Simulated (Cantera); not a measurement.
Input: 1 mol Ti, 0.11 mol O₂, 2.4 mol N₂, held at 1577 °C and 63.0 Pa.

Equilibrium computed with Cantera from the NASA thermochemical tables; the gas is ideal and each condensed phase is pure. Candidate condensed phases: Ti, TiN, TiO, TiO₂, Ti₂O₃, Ti₃O₅, Ti₄O₇; 12 gas species. Mutual solubility and eutectic melting of coexisting phases are not modelled. TiN: taken at fixed stoichiometry. The numbers say what is thermodynamically allowed, not how fast it happens.

Base state: N₂ 1.000, TiO 5.09e-5 (mole fractions); condensed: TiN(s) + Ti₂O₃(s).

Q: What changes in the equilibrium state with this change: Ti replaced by Si?

A: 
```
species         before     after
-------------  -------  --------
N₂               1.000     0.906
SiO                  0    0.0831
Si                   0    0.0102
TiO            5.09e-5         0
Si₂N                 0  0.000143
SiN                  0   9.38e-5
TiN(s), mol      0.853         0
Ti₂O₃(s), mol   0.0733         0
Si(l), mol           0     0.751
```
The tables' values for SiN are old estimates; treat these amounts as uncertain. Further candidate phases: Si, SiO₂, Si₂N₂O, Si₃N₄.
